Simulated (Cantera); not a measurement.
Reactions in the system N-O-V

Cantera with NASA thermochemical tables; ideal gases at 1 bar, condensed phases pure. Values are per mole of reaction as written; species without (g) are pure solids or liquids, kept so even where they would boil at 1 bar. VN, VO: taken at fixed stoichiometry.

3 N2O(g) + V2O5 = 6 NO(g) + 2 VO

```json
[
 {"T (K)": "1625", "ΔH° (kJ)": "900.4", "ΔS° (J/K)": "459.0", "ΔG° (kJ)": "154.5", "log10 K": "-4.97", "condensed phases": "V2O5(l), VO(s)"},
 {"T (K)": "1725", "ΔH° (kJ)": "899.2", "ΔS° (J/K)": "458.3", "ΔG° (kJ)": "108.7", "log10 K": "-3.29", "condensed phases": "V2O5(l), VO(s)"},
 {"T (K)": "1825", "ΔH° (kJ)": "898.3", "ΔS° (J/K)": "457.8", "ΔG° (kJ)": "62.9", "log10 K": "-1.80", "condensed phases": "V2O5(l), VO(s)"},
 {"T (K)": "1925", "ΔH° (kJ)": "897.7", "ΔS° (J/K)": "457.4", "ΔG° (kJ)": "17.1", "log10 K": "-0.46", "condensed phases": "V2O5(l), VO(s)"},
 {"T (K)": "2025", "ΔH° (kJ)": "897.4", "ΔS° (J/K)": "457.3", "ΔG° (kJ)": "-28.6", "log10 K": "0.74", "condensed phases": "V2O5(l), VO(s)"},
 {"T (K)": "2125", "ΔH° (kJ)": "1004.3", "ΔS° (J/K)": "509.1", "ΔG° (kJ)": "-77.6", "log10 K": "1.91", "condensed phases": "V2O5(l), VO(l)"}
]
```

3 NO(g) + 2 VN = V2O3 + 5 N(g)

```
T (K)  ΔH° (kJ)  ΔS° (J/K)  ΔG° (kJ)  log10 K
-----  --------  ---------  --------  -------
1625     1352.7      222.8     990.7   -31.84
1725     1355.9      224.7     968.3   -29.32
1825     1359.2      226.6     945.7   -27.07
1925     1362.7      228.4     923.0   -25.04
2025     1366.2      230.2     900.1   -23.22
2125     1369.8      231.9     877.0   -21.56
```

4 N(g) + 2 V2O5 = 4 VN + 5 O2(g)

```json
[
 {"T (K)": "1625", "ΔH° (kJ)": "132.2", "ΔS° (J/K)": "59.2", "ΔG° (kJ)": "35.9", "log10 K": "-1.15"},
 {"T (K)": "1725", "ΔH° (kJ)": "128.5", "ΔS° (J/K)": "57.0", "ΔG° (kJ)": "30.1", "log10 K": "-0.91"},
 {"T (K)": "1825", "ΔH° (kJ)": "125.4", "ΔS° (J/K)": "55.3", "ΔG° (kJ)": "24.5", "log10 K": "-0.70"},
 {"T (K)": "1925", "ΔH° (kJ)": "122.8", "ΔS° (J/K)": "53.9", "ΔG° (kJ)": "19.0", "log10 K": "-0.52"},
 {"T (K)": "2025", "ΔH° (kJ)": "120.7", "ΔS° (J/K)": "52.8", "ΔG° (kJ)": "13.7", "log10 K": "-0.35"},
 {"T (K)": "2125", "ΔH° (kJ)": "119.1", "ΔS° (J/K)": "52.1", "ΔG° (kJ)": "8.5", "log10 K": "-0.21"}
]
```
